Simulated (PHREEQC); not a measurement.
Part of a PHREEQC output (ion-association model, phreeqc.dat) (species under 1e-09 mol/kgw left out):

```
Initial solution 1.

-----------------------------Solution composition------------------------------

	Elements           Molality       Moles

	K                 4.400e-03   4.400e-03
	P                 2.200e-03   2.200e-03

----------------------------Description of solution----------------------------

                                       pH  =   8.746      Charge balance
                                       pe  =   4.000
    Specific Conductance (µS/cm,  53°C)  = 870
                        Density (g/cm³)  =   0.98697
                               Volume (L)  =   1.01359
                        Activity of water  =   1.000
                 Ionic strength (mol/kgw)  =   6.536e-03
                       Mass of water (kg)  =   1.000e+00
                 Total alkalinity (eq/kg)  =   2.200e-03
                       Temperature (°C)  =  53.00
                  Electrical balance (eq)  =   2.082e-14
 Percent error, 100*(Cat-|An|)/(Cat+|An|)  =   0.00
                               Iterations  =   9
                                  Total H  = 1.110147e+02
                                  Total O  = 5.551506e+01

----------------------------Distribution of species----------------------------

                                               Log       Log       Log    mole V
   Species          Molality    Activity  Molality  Activity     Gamma  cm³/mol

   OH-             3.981e-05   3.633e-05    -4.400    -4.440    -0.040     -3.76
   H+              1.948e-09   1.797e-09    -8.711    -8.746    -0.035      0.00
   H2O             5.551e+01   9.999e-01     1.744    -0.000     0.000     18.26
K             4.400e-03
   K+              4.387e-03   4.004e-03    -2.358    -2.397    -0.040      9.68
   KHPO4-          1.284e-05   1.176e-05    -4.891    -4.929    -0.038     36.58
P             2.200e-03
   HPO4-2          2.145e-03   1.507e-03    -2.669    -2.822    -0.153      5.46
   H2PO4-          4.123e-05   3.778e-05    -4.385    -4.423    -0.038     32.49
   KHPO4-          1.284e-05   1.176e-05    -4.891    -4.929    -0.038     36.58
   PO4-3           1.422e-06   6.305e-07    -5.847    -6.200    -0.353    -25.90

------------------------------Saturation indices-------------------------------

  Phase               SI** log IAP   log K(326 K,   1 atm)

  H2(g)           -25.61    -28.75   -3.14  H2
  H2O(g)           -0.85     -0.00    0.85  H2O
  O2(g)           -23.57    -26.62   -3.04  O2

**For a gas, SI = log10(fugacity). Fugacity = pressure * phi / 1 atm.
  For ideal gases, phi = 1.
```

**Question.** What share of the P does its main species hold, and what mean charge does dissolved P carry?

**Answer.** HPO4-2 holds 97 % of the P; over all its species the charge per P is -1.98.

Precipitation was switched off in this run. At this temperature some constants are extrapolated from 25 °C, and those without enthalpy data are left unchanged. Rows of some solids may be left out of the saturation table. The pe isn't typed and stays at its default of 4, so the indices of metals, sulfur and redox gases mean little. Solids whose constants lack an enthalpy keep their 25 °C log K in the table.
